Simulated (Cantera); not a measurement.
# Silicon carbide growth: CH₃SiH₃ + H₂

A closed system holds: 1 mol CH₃SiH₃, a varied amount of H₂, at 0.450 bar.

Cantera equilibrium calculation (NASA polynomials, part measured and part estimated; ideal gas, pure solids and liquids). Candidate condensed phases: C, C₆H₆, C₇H₈, C₈H₁₈, Si, SiC; 87 gas species. The feed counts by its element totals alone. Mutual solubility and eutectic melting of coexisting phases are not modelled. Rates play no part.

Problem. Map the stable condensed phases over T = 700, 850, 1000, 1150, 1300, 1450, 1600, 1750, 1900, 2050, 2200, 2350 °C and n(H₂) in mol = 72, 220, 360, 510, 650, 800, 940, 1100, 1200, 1400, 1500.

Solution. 
```
T in °C \ n(H₂) in mol
           72  220  360  510  650  800  940 1100 1200 1400 1500
   2350     A    A    A    A    A    A    A    A    A    A    A
   2200     B    A    A    A    A    A    A    A    A    A    A
   2050     B    B    B    B    A    A    A    A    A    A    A
   1900     B    B    B    B    B    B    B    B    B    B    B
   1750     B    B    B    B    B    B    B    B    B    B    B
   1600     B    B    B    B    B    B    B    B    B    B    B
   1450     B    B    B    B    B    B    B    B    B    B    B
   1300     C    C    C    C    C    C    C    C    C    C    C
   1150     C    C    C    C    C    C    C    C    C    C    C
   1000     C    C    C    C    C    C    C    C    C    C    C
    850     C    C    C    C    C    C    C    C    C    C    C
    700     C    C    C    C    C    C    C    C    C    C    C
```
A: gas only; B: SiC; C: Si + SiC.
